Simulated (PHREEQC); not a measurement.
**Metal-bearing waste water: an equilibrium model**

A solution holds 7.4 mmol/kgw FeSO4, 88 mmol/kgw NaH2PO4 and 120 mmol/kgw NaCl, at 20 °C. Closed to the air; pH follows from the charge balance.

The numbers come from PHREEQC with the ion-association model, phreeqc.dat.

Task: Give the saturation index SI = log(IAP/K) of Vivianite (Fe3(PO4)2:8H2O), Halite (NaCl), Melanterite (FeSO4:7H2O), before anything precipitates. Which could form?

Result: Vivianite +0.50; Halite -3.45; Melanterite -4.32. Supersaturated: Vivianite. (pH 4.38.)
